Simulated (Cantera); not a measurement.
Standard-state values (1 bar) from the NASA 1993 polynomials, evaluated with Cantera. Values are per mole of reaction as written; species without (g) are pure solids or liquids, kept so even where they would boil at 1 bar.

9 CuF2(g) + 6 NO2(g) ⇌ 9 Cu + 6 NF3(g) + 4 O3(g)

| T (K) | ΔH° (kJ) | ΔS° (J/K) | ΔG° (kJ) | log10 K |
|---|---|---|---|---|
| 300 | [?] | [?] | [?] | [?] |
| 800 | [?] | [?] | [?] | [?] |
| 850 | 2026.9 | -932.6 | 2819.7 | -173.27 |
| 900 | 2033.2 | -925.5 | 2866.1 | -166.34 |
| 950 | 2039.7 | -918.5 | 2912.2 | -160.12 |
| 1000 | 2046.3 | -911.7 | 2958.0 | -154.51 |
| 1050 | 2053.1 | -905.1 | 3003.4 | -149.41 |
| 1100 | [?] | [?] | [?] | [?] |
| 1150 | 2067.1 | -892.3 | 3093.3 | -140.50 |
| 1200 | 2074.4 | -886.1 | 3137.7 | -136.58 |
| 1250 | 2082.1 | -879.8 | 3181.9 | -132.96 |
| 1300 | 2090.0 | -873.6 | 3225.7 | -129.61 |

Problem. Some entries are withheld; supply them.

Solution. 
- 300, ΔH° (kJ): 1974.4
- 300, ΔS° (J/K): -1025.3
- 300, ΔG° (kJ): 2282.0
- 300, log10 K: -397.32
- 800, ΔH° (kJ): 2020.8
- 800, ΔS° (J/K): -940.0
- 800, ΔG° (kJ): 2772.9
- 800, log10 K: -181.05
- 1100, ΔH° (kJ): 2060.0
- 1100, ΔS° (J/K): -898.6
- 1100, ΔG° (kJ): 3048.5
- 1100, log10 K: -144.76
